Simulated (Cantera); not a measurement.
An isothermal, constant-pressure homogeneous reactor starts with 1.46 % C₂H₄, 1.46 % O₂, 97.1 % N₂, at 1323 K and 3750 Torr.

Cantera simulation using GRI-Mech 3.0 (53 species, 325 reactions); the numbers are that mechanism's predictions, not measurements. GRI-Mech 3.0 was tuned for natural gas; its chemistry of ethylene as a main component is partial and can be far from experiment.

Question: Predict: x(C₂H₄) at 100 s; x(H₂) at 100 s; x(CH₂O) at 100 s; x(CH₂CO) at 100 s.

Answer: 
| Property | Result |
|---|---|
| x(C₂H₄) at 100 s | 0.000391 (gas-phase equilibrium 3.46e-9) |
| x(H₂) at 100 s | 0.0133 (gas-phase equilibrium 0.0282) |
| x(CH₂O) at 100 s | 4.73e-9 (gas-phase equilibrium 1.85e-9) |
| x(CH₂CO) at 100 s | 1.39e-7 (gas-phase equilibrium 7.14e-11) |
